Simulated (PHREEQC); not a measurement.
PHREEQC input (ion-association model, wateq4f.dat):

```
SOLUTION 1
  temp 45
  units mmol/kgw
  pH 7 charge
  C(4) 32
  K 32
  Na 0.25
END
```

Output (species under 1e-08 mol/kgw left out):

```
Initial solution 1.

-----------------------------Solution composition------------------------------

	Elements           Molality       Moles

	C(4)              3.200e-02   3.200e-02
	K                 3.200e-02   3.200e-02
	Na                2.500e-04   2.500e-04

----------------------------Description of solution----------------------------

                                       pH  =   8.222      Charge balance
                                       pe  =   4.000
                        Activity of water  =   0.999
                 Ionic strength (mol/kgw)  =   3.279e-02
                       Mass of water (kg)  =   1.000e+00
                 Total alkalinity (eq/kg)  =   3.225e-02
                       Total CO2 (mol/kg)  =   3.200e-02
                       Temperature (°C)  =  45.00
                  Electrical balance (eq)  =   1.343e-12
 Percent error, 100*(Cat-|An|)/(Cat+|An|)  =   0.00
                               Iterations  =   6
                                  Total H  = 1.110436e+02
                                  Total O  = 5.560192e+01

----------------------------Distribution of species----------------------------

                                               Log       Log       Log    mole V
   Species          Molality    Activity  Molality  Activity     Gamma  cm³/mol

   OH-             7.848e-06   6.540e-06    -5.105    -5.184    -0.079     (0)
   H2O             5.551e+01   9.989e-01     1.744    -0.000     0.000     18.19
C(4)          3.200e-02
   HCO3-           3.114e-02   2.636e-02    -1.507    -1.579    -0.072     (0)
   CO3-2           5.450e-04   2.799e-04    -3.264    -3.553    -0.289     (0)
   CO2             3.061e-04   3.084e-04    -3.514    -3.511     0.003     (0)
   NaCO3-          3.251e-06   2.752e-06    -5.488    -5.560    -0.072     (0)
   NaHCO3          3.019e-06   3.042e-06    -5.520    -5.517     0.003     (0)
K             3.200e-02
   K+              3.200e-02   2.670e-02    -1.495    -1.574    -0.079     (0)
Na            2.500e-04
   Na+             2.437e-04   2.052e-04    -3.613    -3.688    -0.075     (0)
   NaCO3-          3.251e-06   2.752e-06    -5.488    -5.560    -0.072     (0)
   NaHCO3          3.019e-06   3.042e-06    -5.520    -5.517     0.003     (0)

------------------------------Saturation indices-------------------------------

  Phase               SI** log IAP   log K(318 K,   1 atm)

  CO2(g)           -1.84     -3.51   -1.67  CO2
  H2(g)           -24.44    -27.67   -3.23  H2
  H2O(g)           -1.03     -0.00    1.03  H2O
  Nahcolite        -4.89     -5.27   -0.38  NaHCO3
  Natron          -10.35    -10.93   -0.59  Na2CO3:10H2O
  O2(g)           -27.97    -30.98   -3.01  O2
  Thermonatrite   -10.93    -10.93   -0.00  Na2CO3:H2O
  Trona           -14.57    -16.20   -1.62  NaHCO3:Na2CO3:2H2O

**For a gas, SI = log10(fugacity). Fugacity = pressure * phi / 1 atm.
  For ideal gases, phi = 1.
```

Precipitation was switched off in this run. Constants without temperature data keep their 25 °C values here. Rows of some solids may be left out of the saturation table. The pe isn't typed and stays at its default of 4, so the indices of metals, sulfur and redox gases mean little. Solids whose constants lack an enthalpy keep their 25 °C log K in the table.
